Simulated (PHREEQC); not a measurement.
## Silver or lead bath: speciation

Consider water at 80 °C with 0.065 mmol/kgw PbCl2. It is in equilibrium with CO2 at log p = 0 (atm). Otherwise closed; pH follows from the charge balance.

Model: ion-association model, phreeqc.dat, run in PHREEQC.

Question: Give the saturation index SI = log(IAP/K) of Pb(OH)2 (Pb(OH)2), Cerussite (PbCO3), before anything precipitates. Which could form?

Answer: Pb(OH)2 -2.59; Cerussite -1.82. All of them are undersaturated. (pH 4.11.)

At this temperature some constants are extrapolated from 25 °C, and those without enthalpy data are left unchanged.

A positive SI says that a solid can form, not how fast.
